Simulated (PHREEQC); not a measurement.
PHREEQC input (ion-association model, wateq4f.dat):

```
SOLUTION_MASTER_SPECIES
  Tma  Tma+  0  Tma  74.145  # tetramethylammonium, taken as a free cation
SOLUTION_SPECIES
  Tma+ = Tma+
    -log_k 0
    -gamma 4.0 0
SOLUTION 1
  temp 25
  units mol/kgw
  pH 7 charge
  F 0.7545
  Tma 0.0015
  Si 0.12
  Cl 4.2e-05
  C(4) 1 CO2(g) -3.4
END
```

Output (species under 1e-12 mol/kgw left out):

```
Initial solution 1.

-----------------------------Solution composition------------------------------

	Elements           Molality       Moles

	C(4)              1.247e-05   1.247e-05  Equilibrium with CO2(g)
	Cl                4.200e-05   4.200e-05
	F                 7.545e-01   7.545e-01
	Si                1.200e-01   1.200e-01
	Tma               1.500e-03   1.500e-03

----------------------------Description of solution----------------------------

                                       pH  =   0.732      Charge balance
                                       pe  =   4.000
                        Activity of water  =   0.993
                 Ionic strength (mol/kgw)  =   3.602e-01
                       Mass of water (kg)  =   1.000e+00
                 Total alkalinity (eq/kg)  =  -7.530e-01
                       Total CO2 (mol/kg)  =   1.247e-05
                       Temperature (°C)  =  25.00
                  Electrical balance (eq)  =  -1.862e-11
 Percent error, 100*(Cat-|An|)/(Cat+|An|)  =  -0.00
                               Iterations  =  17
                                  Total H  = 1.112855e+02
                                  Total O  = 5.550627e+01

----------------------------Distribution of species----------------------------

                                               Log       Log       Log    mole V
   Species          Molality    Activity  Molality  Activity     Gamma  cm³/mol

   H+              2.387e-01   1.852e-01    -0.622    -0.732    -0.110      0.00
   H2O             5.551e+01   9.933e-01     1.744    -0.003     0.000     18.07
C(4)          1.247e-05
   CO2             1.247e-05   1.355e-05    -4.904    -4.868     0.036     (0)
   HCO3-           4.550e-11   3.234e-11   -10.342   -10.490    -0.148     (0)
Cl            4.200e-05
   Cl-             4.200e-05   2.802e-05    -4.377    -4.552    -0.176     (0)
F             7.545e-01
   SiF6-2          1.200e-01   2.901e-02    -0.921    -1.537    -0.617     (0)
   HF              2.942e-02   3.196e-02    -1.531    -1.495     0.036     (0)
   H2F2            2.451e-03   2.662e-03    -2.611    -2.575     0.036     (0)
   F-              1.747e-04   1.151e-04    -3.758    -3.939    -0.181     (0)
   HF2-            2.142e-05   1.412e-05    -4.669    -4.850    -0.181     (0)
Si            1.200e-01
   SiF6-2          1.200e-01   2.901e-02    -0.921    -1.537    -0.617     (0)
   H4SiO4          6.284e-06   6.827e-06    -5.202    -5.166     0.036     (0)
Tma           1.500e-03
   Tma+            1.500e-03   1.011e-03    -2.824    -2.995    -0.171     (0)

------------------------------Saturation indices-------------------------------

  Phase               SI** log IAP   log K(298 K,   1 atm)

  Chalcedony       -1.61     -5.16   -3.55  SiO2
  CO2(g)           -3.40     -4.87   -1.47  CO2
  Cristobalite     -1.57     -5.16   -3.59  SiO2
  H2(g)            -9.46    -12.61   -3.15  H2
  H2O(g)           -1.51     -0.00    1.51  H2O
  O2(g)           -64.26    -67.16   -2.89  O2
  Quartz           -1.18     -5.16   -3.98  SiO2
  Silicagel        -2.14     -5.16   -3.02  SiO2
  SiO2(a)          -2.45     -5.16   -2.71  SiO2

**For a gas, SI = log10(fugacity). Fugacity = pressure * phi / 1 atm.
  For ideal gases, phi = 1.
```

This is a speciation only: nothing precipitates in the calculation. Complexes and solids missing from the database can't appear. (CH3)4N+ isn't in the database: it is added as a free cation with an ion size of 4 Å. SiF6-2 is the database's only silicon fluoride. Rows of some solids may be left out of the saturation table. The pe isn't typed and stays at its default of 4, so the indices of metals, sulfur and redox gases mean little.
